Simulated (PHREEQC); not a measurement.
Synthetic water in mg/kgw, 20 °C, pH 5.78: Na 2120; K 557; Ca 492; Mg 217; Cl 4430; S(6) as SO4 1020; Alkalinity as HCO3 288; B 2.44; Ba 2.75; Br 70.3.

Valence states are taken as typed.

The numbers come from PHREEQC with the Pitzer model, pitzer.dat.

Precipitation was switched off in this run.

Problem. What specific conductance does the model give?

Solution. specific conductance 13300 µS/cm.

Problem. In which forms is C present?

Solution. CO2 75 %, HCO3- 25 % of the C.

The solution is supersaturated, for example in Barite, so a real one may precipitate; this is no full list.
